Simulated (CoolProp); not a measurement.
R1123 at 298.15 K and 1.57 MPa is compressed adiabatically to 7.79 MPa with isentropic efficiency 0.6. Each further row changes one setting.

Model: reference Helmholtz-energy equation of state, Akasaka 2020, in CoolProp.

| case | work (kJ/kg) | final temperature (K) | final density (kg/m³) |
|---|---|---|---|
| as stated | [?] | 404.4 | 278 |
| efficiency 1 | [?] | [?] | 324 |
| efficiency 0.65 | [?] | [?] | 286 |

Fill in the missing entries.


- as stated, work (kJ/kg): 63.8
- efficiency 1, work (kJ/kg): 38.3
- efficiency 1, final temperature (K): 388.6
- efficiency 0.65, work (kJ/kg): 58.8
- efficiency 0.65, final temperature (K): 401.2
